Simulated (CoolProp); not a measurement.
A single-stage vapour-compression cycle with the fluid: evaporating at 308.15 K (dew point), condensing at 345.15 K (bubble point), superheat 0 K, subcooling 0 K, compressor efficiency 0.6, no pressure losses. The same conditions are run with several fluids, on thermodynamics alone (safety and materials aside).

Model: reference Helmholtz-energy equation of state of each fluid (dimethyl ether: Wu 2011; CF3OCH3 (HFE-143m): Akasaka 2012; R114: Platzer 1990; benzene: Thol 2012; c-C4F8 (RC318): Platzer 1990; R236EA: Rui 2013), in CoolProp. The equations of Platzer and Polt are older, rougher fits.

```
fluid               cooling COP  pressure ratio  discharge temperature (K)  refrigerating effect (kJ/kg)  volumetric capacity (kJ/m³)
------------------  -----------  --------------  -------------------------  ----------------------------  ---------------------------
dimethyl ether             4.03            2.42                      365.0                           287                         4690
CF3OCH3 (HFE-143m)         3.61            2.46                      354.2                           109                         3980
R114                 (withheld)            2.65                      346.0                          85.3                         1820
benzene                    4.54            3.97                      374.4                           359                   (withheld)
c-C4F8 (RC318)             3.32            2.63                      345.1                          55.2                         2100
R236EA                     3.88            2.86                      345.9                           101                   (withheld)
```

Question: Complete the blanks.

Answer: 
- R114, cooling COP: 3.92
- benzene, volumetric capacity (kJ/m³): 219
- R236EA, volumetric capacity (kJ/m³): 1910

The compression ends wet for: c-C4F8 (RC318).
